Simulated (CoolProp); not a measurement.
A single-stage vapour-compression cycle with the fluid: evaporating at 294.15 K (dew point), condensing at 349.15 K (bubble point), superheat 2 K, subcooling 5 K, compressor efficiency 0.75, no pressure losses. The same conditions are run with several fluids, on thermodynamics alone (safety and materials aside).

Computed with CoolProp (reference Helmholtz-energy equation of state of each fluid (trans-2-butene: Lemmon 2005; the fluoroketone C6F12O (FK-5-1-12): McLinden 2015; R123: Younglove 1994; R114: Platzer 1990; R1234ze(Z): Akasaka 2019; R236EA: Rui 2013)). The equations of Platzer and Polt are older, rougher fits.

```json
[
 {"fluid": "trans-2-butene", "cooling COP": "3.20", "pressure ratio": "4.42", "discharge temperature (K)": "357.8", "refrigerating effect (kJ/kg)": "…", "volumetric capacity (kJ/m³)": "1340"},
 {"fluid": "the fluoroketone C6F12O (FK-5-1-12)", "cooling COP": "2.40", "pressure ratio": "6.96", "discharge temperature (K)": "349.1", "refrigerating effect (kJ/kg)": "41.6", "volumetric capacity (kJ/m³)": "187"},
 {"fluid": "R123", "cooling COP": "…", "pressure ratio": "5.62", "discharge temperature (K)": "356.6", "refrigerating effect (kJ/kg)": "122", "volumetric capacity (kJ/m³)": "617"},
 {"fluid": "R114", "cooling COP": "2.97", "pressure ratio": "4.52", "discharge temperature (K)": "349.1", "refrigerating effect (kJ/kg)": "…", "volumetric capacity (kJ/m³)": "…"},
 {"fluid": "R1234ze(Z)", "cooling COP": "3.20", "pressure ratio": "…", "discharge temperature (K)": "359.8", "refrigerating effect (kJ/kg)": "143", "volumetric capacity (kJ/m³)": "1090"},
 {"fluid": "R236EA", "cooling COP": "…", "pressure ratio": "5.09", "discharge temperature (K)": "349.1", "refrigerating effect (kJ/kg)": "94.3", "volumetric capacity (kJ/m³)": "…"}
]
```

**Question.** Complete the blanks.

**Answer.** 
- trans-2-butene, refrigerating effect (kJ/kg): 266
- R123, cooling COP: 3.28
- R114, refrigerating effect (kJ/kg): 79.4
- R114, volumetric capacity (kJ/m³): 1100
- R1234ze(Z), pressure ratio: 5.06
- R236EA, cooling COP: 2.93
- R236EA, volumetric capacity (kJ/m³): 1110

The compression ends wet for: the fluoroketone C6F12O (FK-5-1-12); R114; R236EA.
